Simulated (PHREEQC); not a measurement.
**Polishing slurry liquid (model solution)**

Consider water at 35 °C with 0.021 mol/kgw KOH, 0.0015 mol/kgw Al(NO3)3 and 0.00033 mol/kgw CO2. Closed to the air; pH follows from the charge balance.

Model: ion-association model, wateq4f.dat, run in PHREEQC.

Problem. Give the saturation index SI = log(IAP/K) of Al(OH)3(a) (Al(OH)3), Gibbsite (Al(OH)3), Boehmite (AlOOH), before anything precipitates. Which could form?

Solution. Al(OH)3(a) -3.17; Gibbsite -0.57; Boehmite -0.92. All of them are undersaturated. (pH 11.78.)

A positive SI says that a solid can form, not how fast.
